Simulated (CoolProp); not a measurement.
Vapour-liquid equilibrium of R125 (1) + CF3OCH3 (HFE-143m) (2) at 265.5 K; x and y are mole fractions of (1).

Computed with CoolProp (multi-fluid Helmholtz-energy mixture model, Lemmon 2005 and Akasaka 2012; pair parameters Bell 2016).

```
x     bubble pressure, mixture model (MPa)  bubble pressure, Raoult's law (MPa)  y, mixture model  y, Raoult's law
----  ------------------------------------  -----------------------------------  ----------------  ---------------
0.05                                0.2079                               0.2103             0.109            0.124
0.15                                0.2373                               0.2431             0.294            0.322
0.25                                0.2681                               0.2760             0.444            0.473
0.35                                0.3000                               0.3089             0.565            0.592
0.45                                0.3328                               0.3418             0.665            0.688
0.55                                0.3662                               0.3746             0.749            0.767
0.65                                0.4001                               0.4075             0.819            0.834
0.75                                0.4345                               0.4404             0.880            0.890
0.85                                0.4694                               0.4733             0.932            0.939
0.95                                0.5047                               0.5061             0.979            0.981
```

The largest gap from Raoult's law is -2.9 % in bubble pressure, at x = 0.35. No azeotrope shows between x = 0.05 and 0.95.

Pair parameters are fitted to limited data, so mixtures are less certain than the pure fluids.
